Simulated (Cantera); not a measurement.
Input: 1 mol CO, 13 mol H2, at 1173.15 K and 2.60 mbar.

Method: chemical equilibrium by Gibbs-energy minimisation in Cantera with the NASA 1993 tables (ideal gas, pure condensed phases). Candidate condensed phases: C, C6H6, C7H8, C8H18, H2O; 110 gas species. Kinetics and transport are ignored.

Base state: H2 0.929, CO 0.0714, CH4 1.68e-5, H2O 1.58e-5 (mole fractions); condensed: gas only.

What changes in the equilibrium state with this change: CO replaced by acetone?


| species | before | after |
|---|---|---|
| H2 | 0.929 | 0.941 |
| CO | 0.0714 | 0.0588 |
| CH4 | 1.68e-5 | 4.47e-5 |
| H2O | 1.58e-5 | 5.10e-6 |
| C(graphite), mol | 0 | 2.00 |
The feed counts by its element totals alone.
